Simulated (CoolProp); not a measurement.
A simple Rankine cycle with CF3OCH3 (HFE-143m): condensing at 291.15 K, boiler at 2.98 MPa, turbine inlet 407.7 K, turbine efficiency 0.6, pump efficiency 0.7, no recuperator. Each further row changes one setting.

Model: reference Helmholtz-energy equation of state, Akasaka 2012, in CoolProp.

| case | thermal efficiency (%) | net work (kJ/kg) | heat in (kJ/kg) | turbine exit temperature (K) | volume ratio over the turbine |
|---|---|---|---|---|---|
| as stated | 9.3 | 25.6 | 276 | 354.1 | 7.11 |
| condensing temperature 283.15 K | 10.3 | 29.5 | 287 | 348.9 | … |
| boiler pressure 2.09 MPa | 8.0 | 23.1 | 289 | 368.6 | 4.67 |
| turbine efficiency 0.5 | … | 20.8 | 276 | 358.6 | … |

Question: Complete the blanks.

Answer: 
- condensing temperature 283.15 K, volume ratio over the turbine: 9.15
- turbine efficiency 0.5, thermal efficiency (%): 7.6
- turbine efficiency 0.5, volume ratio over the turbine: 7.22
